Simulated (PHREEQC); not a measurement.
Acid rinse or clean: speciation

Solution (25 °C): 0.23 mol/kgw H2SO4, 0.0022 mol/kgw FeCl3 and 5.4e-05 mol/kgw MnSO4. It is in equilibrium with CO2 at log p = 0 (atm). Otherwise closed; pH follows from the charge balance.

The numbers come from PHREEQC with the ion-association model, phreeqc.dat.

**Question.** Give the saturation index SI = log(IAP/K) of Hematite (Fe2O3), Goethite (FeOOH), before anything precipitates. Which could form?

**Answer.** Hematite -2.10; Goethite -2.06. All of them are undersaturated. (pH 0.69.)

A positive SI says that a solid can form, not how fast.
